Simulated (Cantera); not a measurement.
## Gas-phase reforming

An isothermal, constant-pressure homogeneous reactor starts with CH₄ : CO₂ = 1 : 4.5 (molar parts), at 1375 K and 1.00 bar.

Cantera simulation using GRI-Mech 3.0 (53 species, 325 reactions); the numbers are that mechanism's predictions, not measurements.

```csv
t (s),x CH₄,x CO₂,x CH₂O,x CH₂,x O₂,x H₂O₂
2.00e-6,0.182,0.818,<1e-12,<1e-12,<1e-12,<1e-12
1.29e-5,0.182,0.818,<1e-12,<1e-12,<1e-12,<1e-12
8.38e-5,0.182,0.818,3.22e-12,<1e-12,<1e-12,<1e-12
0.000543,0.182,0.818,6.70e-10,3.11e-12,<1e-12,<1e-12
0.00352,0.182,0.818,4.19e-8,1.76e-11,<1e-12,<1e-12
0.0228,0.182,0.818,4.63e-7,4.02e-11,<1e-12,<1e-12
0.147,0.179,0.817,1.51e-6,1.06e-10,<1e-12,<1e-12
0.954,0.166,0.803,1.36e-6,9.79e-11,<1e-12,<1e-12
6.18,0.106,0.691,2.43e-6,2.70e-10,<1e-12,<1e-12
40.0,0.0215,0.469,1.96e-6,5.15e-10,<1e-12,<1e-12
```
x: mole fraction; the columns are a selection and need not sum to one.

Equilibrium at this temperature and pressure: CH₄ 7.34e-8, CO₂ 0.307, CH₂O 2.08e-8, CH₂ <1e-12, O₂ <1e-12, H₂O₂ <1e-12 (gas phase only).
